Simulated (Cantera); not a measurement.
## Ni + H2S + N2 (metals in furnace atmospheres)

Feed: 1 mol Ni, 1.4 mol H2S, 41 mol N2.

Cantera equilibrium calculation (NASA polynomials, part measured and part estimated; ideal gas, pure solids and liquids). Candidate condensed phases: Ni, NiS, NiS2, Ni3S2, Ni3S4, S; 17 gas species. Metal and sulfide melt together well below either melting point, which pure phases cannot show. Mutual solubility and eutectic melting of coexisting phases are not modelled. Equilibrium is a limit: real reactors are often held back by kinetics, nucleation or transport.

Stable condensed phases:

```
T in K \ P in Pa
              10      61     370    2200   13000   82000  500000 3000000
   1450        A       B       C       C       C       C       C       C
   1400        A       C       C       C       C       C       C       C
   1350        B       C       C       C       C       C       C       C
   1300        C       C       C       C       C       C       C       C
   1250        C       C       C       C       C       C       C       C
   1200        C       C       C       C       C       C       C       C
   1150        C       C       C       C       C       C       C       C
   1100        C       C       C       C       C       C       C       C
   1050        C       C       C       C       C       C       C       C
   1000        C       C       C       C       C       C       C       C
```

A: Ni; B: Ni + Ni3S2; C: Ni3S2.
